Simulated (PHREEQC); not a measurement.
PHREEQC input (ion-association model, phreeqc.dat):

```
SOLUTION 1
  temp 60
  pressure 300
  units mol/kgw
  pH 7 charge
  N(5) 0.0424
  Pb 0.019
  Na 0.0044
END
```

Output (species under 1e-12 mol/kgw left out):

```
Initial solution 1.

-----------------------------Solution composition------------------------------

	Elements           Molality       Moles

	N(5)              4.240e-02   4.240e-02
	Na                4.400e-03   4.400e-03
	Pb                1.900e-02   1.900e-02

----------------------------Description of solution----------------------------

                                       pH  =   4.824      Charge balance
                                       pe  =   4.000
    Specific Conductance (µS/cm,  60°C)  = 7696
                        Density (g/cm³)  =   1.00157
                               Volume (L)  =   1.00509
                        Activity of water  =   0.999
                 Ionic strength (mol/kgw)  =   5.291e-02
                       Mass of water (kg)  =   1.000e+00
                 Total alkalinity (eq/kg)  =   9.710e-18
                       Temperature (°C)  =  60.00
                           Pressure (atm)  = 300.00
                  Electrical balance (eq)  =   3.113e-15
 Percent error, 100*(Cat-|An|)/(Cat+|An|)  =   0.00
                               Iterations  =   8
                                  Total H  = 1.110125e+02
                                  Total O  = 5.563343e+01

----------------------------Distribution of species----------------------------

                                               Log       Log       Log    mole V
   Species          Molality    Activity  Molality  Activity     Gamma  cm³/mol

   H+              1.774e-05   1.500e-05    -4.751    -4.824    -0.073      0.00
   OH-             1.028e-08   8.212e-09    -7.988    -8.086    -0.097     -4.28
   H2O             5.551e+01   9.990e-01     1.744    -0.000     0.000     18.09
N(5)          4.240e-02
   NO3-            3.816e-02   3.028e-02    -1.418    -1.519    -0.100     31.23
   PbNO3+          4.244e-03   3.435e-03    -2.372    -2.464    -0.092     (0)
Na            4.400e-03
   Na+             4.400e-03   3.579e-03    -2.357    -2.446    -0.090      0.82
Pb            1.900e-02
   Pb+2            1.473e-02   6.320e-03    -1.832    -2.199    -0.368    -13.54
   PbNO3+          4.244e-03   3.435e-03    -2.372    -2.464    -0.092     (0)
   PbOH+           1.066e-05   8.626e-06    -4.972    -5.064    -0.092     (0)
   Pb2OH+3         7.065e-06   1.052e-06    -5.151    -5.978    -0.827     (0)
   Pb3(OH)4+2      2.372e-09   1.017e-09    -8.625    -8.992    -0.368     (0)
   Pb(OH)2         2.691e-10   2.724e-10    -9.570    -9.565     0.005     (0)

------------------------------Saturation indices-------------------------------

  Phase               SI** log IAP   log K(333 K, 300 atm)

  H2(g)           -17.79    -21.07   -3.27  H2
  H2O(g)           -0.62     -0.00    0.62  H2O
  O2(g)           -37.17    -40.38   -3.21  O2
  Pb(OH)2           0.48      7.45    6.97  Pb(OH)2

**For a gas, SI = log10(fugacity). Fugacity = pressure * phi / 1 atm.
  For ideal gases, phi = 1.
```

This is a speciation only: nothing precipitates in the calculation. Under pressure, the constants of complexes without a molar volume in the database are unreliable. At this temperature some constants are extrapolated from 25 °C, and those without enthalpy data are left unchanged. Rows of some solids may be left out of the saturation table. The pe isn't typed and stays at its default of 4, so the indices of metals, sulfur and redox gases mean little. The printed conductance leaves out ions that have no diffusion coefficient in the database. Solids whose constants lack an enthalpy keep their 25 °C log K in the table. Solids without a molar volume get a wrong pressure term in the table.
